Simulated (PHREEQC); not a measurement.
PHREEQC input (ion-association model, phreeqc.dat):

```
SOLUTION 1
  temp 25
  units mol/kgw
  pH 7 charge
  Br 0.0011
  Cl 0.00142
  Ca 0.00071
END
```

Output:

```
Initial solution 1.

-----------------------------Solution composition------------------------------

	Elements           Molality       Moles

	Br                1.100e-03   1.100e-03
	Ca                7.100e-04   7.100e-04
	Cl                1.420e-03   1.420e-03

----------------------------Description of solution----------------------------

                                       pH  =   2.983      Charge balance
                                       pe  =   4.000
    Specific Conductance (µS/cm,  25°C)  = 629
                        Density (g/cm³)  =   0.99717
                               Volume (L)  =   1.00301
                        Activity of water  =   1.000
                 Ionic strength (mol/kgw)  =   3.230e-03
                       Mass of water (kg)  =   1.000e+00
                 Total alkalinity (eq/kg)  =  -1.100e-03
                       Temperature (°C)  =  25.00
                  Electrical balance (eq)  =   2.461e-18
 Percent error, 100*(Cat-|An|)/(Cat+|An|)  =   0.00
                               Iterations  =   6
                                  Total H  = 1.110135e+02
                                  Total O  = 5.550622e+01

----------------------------Distribution of species----------------------------

                                               Log       Log       Log    mole V
   Species          Molality    Activity  Molality  Activity     Gamma  cm³/mol

   H+              1.100e-03   1.039e-03    -2.959    -2.983    -0.025      0.00
   OH-             1.037e-11   9.742e-12   -10.984   -11.011    -0.027     -4.08
   H2O             5.551e+01   9.999e-01     1.744    -0.000     0.000     18.07
Br            1.100e-03
   Br-             1.100e-03   1.033e-03    -2.959    -2.986    -0.027     24.58
Ca            7.100e-04
   Ca+2            7.100e-04   5.569e-04    -3.149    -3.254    -0.106    -18.06
   CaOH+           9.464e-14   8.895e-14   -13.024   -13.051    -0.027     (0)
Cl            1.420e-03
   Cl-             1.420e-03   1.334e-03    -2.848    -2.875    -0.027     18.10
H(0)          1.527e-17
   H2              7.635e-18   7.641e-18   -17.117   -17.117     0.000     28.61
O(0)          0.000e+00
   O2              0.000e+00   0.000e+00   -58.147   -58.146     0.000     30.40

------------------------------Saturation indices-------------------------------

  Phase               SI** log IAP   log K(298 K,   1 atm)

  H2(g)           -14.02    -17.12   -3.10  H2
  H2O(g)           -1.50     -0.00    1.50  H2O
  O2(g)           -55.25    -58.15   -2.89  O2

**For a gas, SI = log10(fugacity). Fugacity = pressure * phi / 1 atm.
  For ideal gases, phi = 1.
```

No solid was allowed to form. Rows of some solids may be left out of the saturation table. The pe isn't typed and stays at its default of 4, so the indices of metals, sulfur and redox gases mean little.
